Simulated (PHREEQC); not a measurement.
A solution holds 0.048 mol NH4Cl, 0.37 mol Na2HPO4 and 0.13 mol KCl per kg of water, at 60 °C. Closed to the air; pH follows from the charge balance.

Model: ion-association model, phreeqc.dat, run in PHREEQC.

Q: Give the saturation index SI = log(IAP/K) of Halite (NaCl), Sylvite (KCl), before anything precipitates. Which could form?

A: Halite -2.89; Sylvite -3.20. All of them are undersaturated. (pH 8.02.)

Caution: at this ionic strength the ion-association model is outside its range; a Pitzer model would be the better tool where its parameters exist. At this temperature some constants are extrapolated from 25 °C, and those without enthalpy data are left unchanged.

A positive SI says that a solid can form, not how fast.
